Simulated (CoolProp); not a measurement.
A simple Rankine cycle with R1234ze(Z): condensing at 313.15 K, boiler at 0.86 MPa, turbine inlet 393.2 K, turbine efficiency 0.8, pump efficiency 0.7, no recuperator. Each further row changes one setting.

Model: reference Helmholtz-energy equation of state, Akasaka 2019, in CoolProp.

```json
[
 {"case": "as stated", "thermal efficiency (%)": "[?]", "net work (kJ/kg)": "20.9", "heat in (kJ/kg)": "265", "turbine exit temperature (K)": "[?]", "volume ratio over the turbine": "2.97"},
 {"case": "turbine inlet 413.2 K", "thermal efficiency (%)": "7.8", "net work (kJ/kg)": "22.5", "heat in (kJ/kg)": "287", "turbine exit temperature (K)": "383.0", "volume ratio over the turbine": "2.94"},
 {"case": "condensing temperature 305.15 K", "thermal efficiency (%)": "9.4", "net work (kJ/kg)": "25.8", "heat in (kJ/kg)": "275", "turbine exit temperature (K)": "356.0", "volume ratio over the turbine": "3.80"},
 {"case": "boiler pressure 0.602 MPa", "thermal efficiency (%)": "[?]", "net work (kJ/kg)": "14.8", "heat in (kJ/kg)": "270", "turbine exit temperature (K)": "373.4", "volume ratio over the turbine": "2.05"},
 {"case": "turbine efficiency 0.7", "thermal efficiency (%)": "6.9", "net work (kJ/kg)": "18.2", "heat in (kJ/kg)": "265", "turbine exit temperature (K)": "365.1", "volume ratio over the turbine": "[?]"}
]
```

**Question.** Complete the blanks.

**Answer.** 
- as stated, thermal efficiency (%): 7.9
- as stated, turbine exit temperature (K): 362.4
- boiler pressure 0.602 MPa, thermal efficiency (%): 5.5
- turbine efficiency 0.7, volume ratio over the turbine: 2.99
